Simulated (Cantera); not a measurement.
Cantera with NASA thermochemical tables; ideal gases at 1 bar, condensed phases pure. Values are per mole of reaction as written; species without (g) are pure solids or liquids, kept so even where they would boil at 1 bar. ZrN: taken at fixed stoichiometry.

NO(g) + ZrN = Zr + N2O(g), with ΔH° = 355.6 kJ and ΔS° = 9.2 J/K at 300 K.

### Question
How far is the shortcut ΔG° ≈ ΔH°(300 K) − T·ΔS°(300 K) from the full temperature-dependent value at 2323, 2423, 2523, 2623, 2723, 2823 K?

### Answer
| T (K) | shortcut (kJ) | full (kJ) | difference (kJ) | difference in log10 K | condensed phases |
|---|---|---|---|---|---|
| 2323 | 334.3 | 338.9 | -4.6 | 0.10 | ZrN(s), Zr(l) |
| 2423 | 333.4 | 337.3 | -3.9 | 0.09 | ZrN(s), Zr(l) |
| 2523 | 332.4 | 335.7 | -3.2 | 0.07 | ZrN(s), Zr(l) |
| 2623 | 331.5 | 334.0 | -2.5 | 0.05 | ZrN(s), Zr(l) |
| 2723 | 330.6 | 332.4 | -1.8 | 0.03 | ZrN(s), Zr(l) |
| 2823 | 329.7 | 330.7 | -1.0 | 0.02 | ZrN(s), Zr(l) |
The shortcut ignores heat capacities and the phase changes listed.
